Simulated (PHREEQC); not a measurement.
Part of a PHREEQC output (ion-association model, phreeqc.dat) (species under 1e-09 mol/kgw left out):

```
Initial solution 1.

-----------------------------Solution composition------------------------------

	Elements           Molality       Moles

	C(4)              1.800e-02   1.800e-02
	Cl                6.700e-04   6.700e-04
	K                 2.040e-02   2.040e-02
	Na                6.700e-04   6.700e-04

----------------------------Description of solution----------------------------

                                       pH  =   9.327      Charge balance
                                       pe  =   4.000
    Specific Conductance (µS/cm,  25°C)  = 2338
                        Density (g/cm³)  =   0.99840
                               Volume (L)  =   1.00354
                        Activity of water  =   0.999
                 Ionic strength (mol/kgw)  =   2.342e-02
                       Mass of water (kg)  =   1.000e+00
                 Total alkalinity (eq/kg)  =   2.040e-02
                       Total CO2 (mol/kg)  =   1.800e-02
                       Temperature (°C)  =  25.00
                  Electrical balance (eq)  =  -1.109e-14
 Percent error, 100*(Cat-|An|)/(Cat+|An|)  =  -0.00
                               Iterations  =   9
                                  Total H  = 1.110281e+02
                                  Total O  = 5.556023e+01

----------------------------Distribution of species----------------------------

                                               Log       Log       Log    mole V
   Species          Molality    Activity  Molality  Activity     Gamma  cm³/mol

   OH-             2.503e-05   2.148e-05    -4.602    -4.668    -0.066     -3.97
   H2O             5.551e+01   9.993e-01     1.744    -0.000     0.000     18.07
C(4)          1.800e-02
   HCO3-           1.559e-02   1.354e-02    -1.807    -1.868    -0.061     24.85
   CO3-2           2.373e-03   1.348e-03    -2.625    -2.870    -0.246     -4.80
   NaCO3-          1.635e-05   1.411e-05    -4.787    -4.851    -0.064     -0.81
   CO2             1.427e-05   1.434e-05    -4.846    -4.843     0.002     34.43
   NaHCO3          4.254e-06   4.277e-06    -5.371    -5.369     0.002      1.80
Cl            6.700e-04
   Cl-             6.700e-04   5.761e-04    -3.174    -3.240    -0.066     18.19
K             2.040e-02
   K+              2.040e-02   1.752e-02    -1.690    -1.756    -0.066      9.11
Na            6.700e-04
   Na+             6.494e-04   5.619e-04    -3.187    -3.250    -0.063     -1.31
   NaCO3-          1.635e-05   1.411e-05    -4.787    -4.851    -0.064     -0.81
   NaHCO3          4.254e-06   4.277e-06    -5.371    -5.369     0.002      1.80

------------------------------Saturation indices-------------------------------

  Phase               SI** log IAP   log K(298 K,   1 atm)

  CO2(g)           -3.38     -4.84   -1.47  CO2
  H2(g)           -26.70    -29.80   -3.10  H2
  H2O(g)           -1.50     -0.00    1.50  H2O
  Halite           -8.06     -6.49    1.57  NaCl
  O2(g)           -29.88    -32.77   -2.89  O2
  Sylvite          -5.90     -5.00    0.90  KCl

**For a gas, SI = log10(fugacity). Fugacity = pressure * phi / 1 atm.
  For ideal gases, phi = 1.
```

Question: What share of the Na does its main species hold, and what mean charge does dissolved Na carry?

Answer: Na+ holds 97 % of the Na; over all its species the charge per Na is 0.94.

No solid was allowed to form. Rows of some solids may be left out of the saturation table. The pe isn't typed and stays at its default of 4, so the indices of metals, sulfur and redox gases mean little.
